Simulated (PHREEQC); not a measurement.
PHREEQC input (ion-association model, wateq4f.dat):

```
SOLUTION 1
  temp 56
  units mol/kgw
  pH 7 charge
  F 0.204
  N(-3) 0.034
END
```

Output:

```
Initial solution 1.

-----------------------------Solution composition------------------------------

	Elements           Molality       Moles

	F                 2.040e-01   2.040e-01
	N(-3)             3.400e-02   3.400e-02

----------------------------Description of solution----------------------------

                                       pH  =   2.610      Charge balance
                                       pe  =   4.000
                        Activity of water  =   0.996
                 Ionic strength (mol/kgw)  =   3.685e-02
                       Mass of water (kg)  =   1.000e+00
                 Total alkalinity (eq/kg)  =  -1.700e-01
                       Temperature (°C)  =  56.00
                  Electrical balance (eq)  =   5.755e-15
 Percent error, 100*(Cat-|An|)/(Cat+|An|)  =   0.00
                               Iterations  =   9
                                  Total H  = 1.113184e+02
                                  Total O  = 5.550622e+01

----------------------------Distribution of species----------------------------

                                               Log       Log       Log    mole V
   Species          Molality    Activity  Molality  Activity     Gamma  cm³/mol

   H+              2.854e-03   2.452e-03    -2.544    -2.610    -0.066      0.00
   OH-             3.691e-11   3.035e-11   -10.433   -10.518    -0.085     (0)
   H2O             5.551e+01   9.964e-01     1.744    -0.002     0.000     18.29
F             2.040e-01
   HF              1.276e-01   1.287e-01    -0.894    -0.890     0.004     (0)
   F-              2.357e-02   1.938e-02    -1.628    -1.713    -0.085     (0)
   HF2-            1.329e-02   1.093e-02    -1.877    -1.961    -0.085     (0)
   H2F2            1.313e-02   1.324e-02    -1.882    -1.878     0.004     (0)
H(0)          6.384e-17
   H2              3.192e-17   3.219e-17   -16.496   -16.492     0.004     (0)
N(-3)         3.400e-02
   NH4+            3.400e-02   2.820e-02    -1.469    -1.550    -0.081     (0)
   NH3             4.724e-08   4.724e-08    -7.326    -7.326     0.000     (0)
O(0)          0.000e+00
   O2              0.000e+00   0.000e+00   -50.340   -50.336     0.004     (0)

------------------------------Saturation indices-------------------------------

  Phase               SI** log IAP   log K(329 K,   1 atm)

  H2(g)           -13.22    -16.49   -3.27  H2
  H2O(g)           -0.79     -0.00    0.78  H2O
  NH3(g)           -8.53     -7.33    1.21  NH3
  O2(g)           -47.28    -50.34   -3.05  O2

**For a gas, SI = log10(fugacity). Fugacity = pressure * phi / 1 atm.
  For ideal gases, phi = 1.
```

Precipitation was switched off in this run. Complexes and solids missing from the database can't appear. wateq4f.dat counts part of the HF as a dimer, H2F2, which phreeqc.dat doesn't know; its constant is uncertain. Away from 25 °C the constants follow the database's enthalpies or fits; those with neither stay at their 25 °C values. Rows of some solids may be left out of the saturation table. The pe isn't typed and stays at its default of 4, so the indices of metals, sulfur and redox gases mean little. Solids whose constants lack an enthalpy keep their 25 °C log K in the table.
